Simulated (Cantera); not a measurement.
A freely propagating, adiabatic, planar premixed flame of C₂H₄ : O₂ : N₂ = 1 : 3.8 : 16.3 (molar parts), unburnt at 550 K and 4200 Torr; mixture-averaged transport, grid criteria slope 0.08 and curve 0.16, no radiation.

Cantera simulation using GRI-Mech 3.0 (53 species, 325 reactions); the numbers are that mechanism's predictions, not measurements. GRI-Mech 3.0 was tuned for natural gas; its chemistry of ethylene as a main component is partial and can be far from experiment. Burning velocities carry a grid error of a few per cent, more on coarse grids.

### Question
Predict: laminar burning velocity; thermal thickness; peak x(H₂O₂); peak x(OH); peak x(CO); peak x(CH₂CO).

### Answer
laminar burning velocity: 90.4 cm/s
thermal thickness: 0.0719 mm
peak x(H₂O₂): 0.000379
peak x(OH): 0.00566
peak x(CO): 0.0503
peak x(CH₂CO): 0.00231
